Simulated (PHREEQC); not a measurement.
Part of a PHREEQC output (ion-association model, phreeqc.dat) (species under 1e-09 mol/kgw left out):

```
Initial solution 1.

-----------------------------Solution composition------------------------------

	Elements           Molality       Moles

	C(4)              1.367e-05   1.367e-05  Equilibrium with CO2(g)
	Cl                3.708e-02   3.708e-02
	Cu(2)             6.500e-03   6.500e-03
	Na                2.400e-02   2.400e-02

----------------------------Description of solution----------------------------

                                       pH  =   4.141      Charge balance
                                       pe  =   4.000
    Specific Conductance (µS/cm,  25°C)  = 4062
                        Density (g/cm³)  =   0.99884
                               Volume (L)  =   1.00345
                        Activity of water  =   0.999
                 Ionic strength (mol/kgw)  =   4.296e-02
                       Mass of water (kg)  =   1.000e+00
                 Total alkalinity (eq/kg)  =  -8.300e-05
                       Total CO2 (mol/kg)  =   1.367e-05
                       Temperature (°C)  =  25.00
                  Electrical balance (eq)  =   5.186e-14
 Percent error, 100*(Cat-|An|)/(Cat+|An|)  =   0.00
                               Iterations  =   9
                                  Total H  = 1.110125e+02
                                  Total O  = 5.550625e+01

----------------------------Distribution of species----------------------------

                                               Log       Log       Log    mole V
   Species          Molality    Activity  Molality  Activity     Gamma  cm³/mol

   H+              8.414e-05   7.235e-05    -4.075    -4.141    -0.066      0.00
   H2O             5.551e+01   9.989e-01     1.744    -0.000     0.000     18.07
C(4)          1.367e-05
   CO2             1.341e-05   1.355e-05    -4.872    -4.868     0.004     34.43
   CuHCO3+         1.557e-07   1.292e-07    -6.808    -6.889    -0.081     (0)
   HCO3-           9.938e-08   8.318e-08    -7.003    -7.080    -0.077     24.95
Cl            3.708e-02
   Cl-             3.677e-02   3.030e-02    -1.435    -1.519    -0.084     18.24
   CuCl+           3.061e-04   2.528e-04    -3.514    -3.597    -0.083      0.81
   CuCl2           4.074e-06   4.114e-06    -5.390    -5.386     0.004     31.02
Cu(2)         6.500e-03
   Cu+2            6.189e-03   3.100e-03    -2.208    -2.509    -0.300    -26.15
   CuCl+           3.061e-04   2.528e-04    -3.514    -3.597    -0.083      0.81
   CuCl2           4.074e-06   4.114e-06    -5.390    -5.386     0.004     31.02
   CuOH+           5.182e-07   4.280e-07    -6.285    -6.369    -0.083     (0)
   Cu2(OH)2+2      1.690e-07   8.016e-08    -6.772    -7.096    -0.324     (0)
   CuHCO3+         1.557e-07   1.292e-07    -6.808    -6.889    -0.081     (0)
   Cu(OH)2         1.222e-08   1.235e-08    -7.913    -7.908     0.004     (0)
Na            2.400e-02
   Na+             2.400e-02   2.000e-02    -1.620    -1.699    -0.079     -1.23

------------------------------Saturation indices-------------------------------

  Phase               SI** log IAP   log K(298 K,   1 atm)

  CO2(g)           -3.40     -4.87   -1.47  CO2	 Pressure   0.0 atm, phi 1.000
  H2(g)           -16.33    -19.43   -3.10  H2
  H2O(g)           -1.50     -0.00    1.50  H2O
  Halite           -4.79     -3.22    1.57  NaCl
  O2(g)           -50.63    -53.52   -2.89  O2

**For a gas, SI = log10(fugacity). Fugacity = pressure * phi / 1 atm.
  For ideal gases, phi = 1.
```

Q: What share of the C does its main species hold, and what mean charge does dissolved C carry?

A: CO2 holds 98 % of the C; over all its species the charge per C is 0.00.

This is a speciation only: nothing precipitates in the calculation. Rows of some solids may be left out of the saturation table. The pe isn't typed and stays at its default of 4, so the indices of metals, sulfur and redox gases mean little.
